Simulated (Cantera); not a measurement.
Input: 1 mol CHF3, 0.66 mol HCl, equilibrated at 1675 K and 0.00220 bar.

Cantera equilibrium calculation (NASA polynomials, part measured and part estimated; ideal gas, pure solids and liquids). Candidate condensed phases: C, C6H6, C7H8, C8H18; 118 gas species. Gases not in the tables: C2F6 and larger saturated fluorocarbons. Rates play no part.

Base state: HF 0.621, Cl 0.232, CF4 0.127, HCl 0.00956, Cl2 0.00420, CF2 0.00335, F 0.00165, CClF3 0.000405 (mole fractions); condensed: C(graphite).

### Question
What changes in the equilibrium state with this change: HCl from 0.66 to 0.24 mol?

### Answer
```tsv
species	before	after
HF	0.621	0.642
CF4	0.127	0.227
Cl	0.232	0.118
Cl2	0.00420	0.00109
HCl	0.00956	0.00435
ClF	5.96e-5	3.51e-5
CF3	0.000205	0.000318
CF2	0.00335	0.00448
C(graphite), mol	0.655	0.554
```
